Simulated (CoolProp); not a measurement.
A single-stage vapour-compression cycle with the fluid: evaporating at 246.15 K (dew point), condensing at 283.15 K (bubble point), superheat 0 K, subcooling 0 K, compressor efficiency 0.7, no pressure losses. The same conditions are run with several fluids, on thermodynamics alone (safety and materials aside).

Computed with CoolProp (reference Helmholtz-energy equation of state of each fluid (n-butane: Bücker 2006; CHF3 (R23): Penoncello 2003; sulfur dioxide: Gao 2016; nitrous oxide: Lemmon 2006; R1336mzz(E): Akasaka 2023; C2F6 (R116): Lemmon 2006)).

Rank n-butane, CHF3 (R23), sulfur dioxide, nitrous oxide, R1336mzz(E), C2F6 (R116) by cooling COP, highest first.

n-butane (4.08), sulfur dioxide (4.02), R1336mzz(E) (3.91), nitrous oxide (3.40), CHF3 (R23) (3.20), C2F6 (R116) (2.49)

| fluid | pressure ratio | discharge temperature (K) | refrigerating effect (kJ/kg) | volumetric capacity (kJ/m³) |
|---|---|---|---|---|
| n-butane | 4.55 | 298.8 | 324 | 306 |
| CHF3 (R23) | 2.91 | 314.8 | 121 | 5780 |
| sulfur dioxide | 5.17 | 386.4 | 354 | 502 |
| nitrous oxide | 2.76 | 329.9 | 211 | 7920 |
| R1336mzz(E) | 5.77 | 290.0 | 126 | 196 |
| C2F6 (R116) | 2.84 | 289.3 | 41.1 | 2920 |
